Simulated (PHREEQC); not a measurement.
PHREEQC input (ion-association model, wateq4f.dat):

```
SOLUTION 1
  temp 26
  units mol/kgw
  pH 7 charge
  Cl 0.2142
  Ni 0.0021
  Na 0.14
END
```

Output:

```
Initial solution 1.

-----------------------------Solution composition------------------------------

	Elements           Molality       Moles

	Cl                2.142e-01   2.142e-01
	Na                1.400e-01   1.400e-01
	Ni                2.100e-03   2.100e-03

----------------------------Description of solution----------------------------

                                       pH  =   1.255      Charge balance
                                       pe  =   4.000
                        Activity of water  =   0.993
                 Ionic strength (mol/kgw)  =   2.155e-01
                       Mass of water (kg)  =   1.000e+00
                 Total alkalinity (eq/kg)  =  -7.000e-02
                       Temperature (°C)  =  26.00
                  Electrical balance (eq)  =   6.570e-11
 Percent error, 100*(Cat-|An|)/(Cat+|An|)  =   0.00
                               Iterations  =   7
                                  Total H  = 1.110824e+02
                                  Total O  = 5.550622e+01

----------------------------Distribution of species----------------------------

                                               Log       Log       Log    mole V
   Species          Molality    Activity  Molality  Activity     Gamma  cm³/mol

   H+              7.000e-02   5.561e-02    -1.155    -1.255    -0.100      0.00
   OH-             2.751e-13   1.927e-13   -12.561   -12.715    -0.155     (0)
   H2O             5.551e+01   9.928e-01     1.744    -0.003     0.000     18.07
Cl            2.142e-01
   Cl-             2.137e-01   1.508e-01    -0.670    -0.822    -0.151     (0)
   NiCl+           2.686e-04   1.996e-04    -3.571    -3.700    -0.129     (0)
   NiCl2           1.040e-04   1.093e-04    -3.983    -3.961     0.022     (0)
H(0)          4.126e-14
   H2              2.063e-14   2.168e-14   -13.686   -13.664     0.022     (0)
Na            1.400e-01
   Na+             1.400e-01   1.035e-01    -0.854    -0.985    -0.131     (0)
Ni            2.100e-03
   Ni+2            1.727e-03   5.268e-04    -2.763    -3.278    -0.516     (0)
   NiCl+           2.686e-04   1.996e-04    -3.571    -3.700    -0.129     (0)
   NiCl2           1.040e-04   1.093e-04    -3.983    -3.961     0.022     (0)
   NiOH+           1.874e-12   1.392e-12   -11.727   -11.856    -0.129     (0)
   Ni(OH)2         1.598e-20   1.679e-20   -19.797   -19.775     0.022     (0)
   Ni(OH)3-        4.033e-30   2.997e-30   -29.394   -29.523    -0.129     (0)
O(0)          0.000e+00
   O2              0.000e+00   0.000e+00   -64.758   -64.737     0.022     (0)

------------------------------Saturation indices-------------------------------

  Phase               SI** log IAP   log K(299 K,   1 atm)

  Bunsenite       -13.16     -0.77   12.39  NiO
  H2(g)           -10.51    -13.66   -3.15  H2
  H2O(g)           -1.49     -0.00    1.48  H2O
  Halite           -3.39     -1.81    1.58  NaCl
  Ni(OH)2         -11.65     -0.78   10.87  Ni(OH)2
  O2(g)           -61.84    -64.74   -2.90  O2

**For a gas, SI = log10(fugacity). Fugacity = pressure * phi / 1 atm.
  For ideal gases, phi = 1.
```

Precipitation was switched off in this run. Rows of some solids may be left out of the saturation table. The pe isn't typed and stays at its default of 4, so the indices of metals, sulfur and redox gases mean little.
